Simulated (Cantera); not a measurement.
Cantera with NASA thermochemical tables; ideal gases at 1 bar, condensed phases pure. Values are per mole of reaction as written; species without (g) are pure solids or liquids, kept so even where they would boil at 1 bar.

CrO₃(g) + N(g) → CrN + 3 O(g)

```tsv
T (K)	ΔH° (kJ)	ΔS° (J/K)	ΔG° (kJ)	log10 K
1000	465.7	129.8	335.9	-17.54
1025	…	…	…	…
1050	466.5	130.6	329.4	-16.39
1075	466.9	131.0	326.1	-15.85
1100	467.3	131.3	322.8	-15.33
1125	467.7	131.7	319.5	-14.84
1150	…	…	…	…
```

Some entries are withheld; supply them.


- 1025, ΔH° (kJ): 466.1
- 1025, ΔS° (J/K): 130.2
- 1025, ΔG° (kJ): 332.6
- 1025, log10 K: -16.95
- 1150, ΔH° (kJ): 468.1
- 1150, ΔS° (J/K): 132.0
- 1150, ΔG° (kJ): 316.2
- 1150, log10 K: -14.36
